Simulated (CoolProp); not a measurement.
n-dodecane at 293.15 K and 7.55 MPa is throttled through a valve to 0.394 MPa with no heat exchange. Each further row changes one setting.

Computed with CoolProp (reference Helmholtz-energy equation of state, Lemmon 2004). It is a short technical equation, of lower accuracy than the large ones.

| case | temperature change (K) |
|---|---|
| as stated | +3.1 |
| outlet pressure 0.118 MPa | +3.2 |
| outlet pressure 0.512 MPa | +3.0 |
